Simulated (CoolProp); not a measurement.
The fluid at 293.15 K and 0.275 MPa (stagnation) flows isentropically through a choked orifice. The same conditions are run with several fluids, on thermodynamics alone (safety and materials aside).

Model: reference Helmholtz-energy equation of state of each fluid (carbonyl sulfide: Lemmon 2006; chloromethane (R40): Thol 2014; CH3F (R41): Lemmon 2006; R1132(E): Akasaka 2024; R1234yf: Lemmon 2022), in CoolProp.

```
fluid                throat to inlet pressure ratio  mass flux (kg/(m² s))  throat temperature (K)
-------------------  ------------------------------  ---------------------  ----------------------
carbonyl sulfide                              0.553                      ?                   258.8
chloromethane (R40)                               ?                    847                   259.3
CH3F (R41)                                        ?                    693                   254.9
R1132(E)                                      0.572                    917                   270.0
R1234yf                                           ?                   1200                       ?
```

**Question.** Some entries are withheld; supply them.

**Answer.** 
- carbonyl sulfide, mass flux (kg/(m² s)): 914
- chloromethane (R40), throat to inlet pressure ratio: 0.562
- CH3F (R41), throat to inlet pressure ratio: 0.545
- R1234yf, throat to inlet pressure ratio: 0.592
- R1234yf, throat temperature (K): 279.3
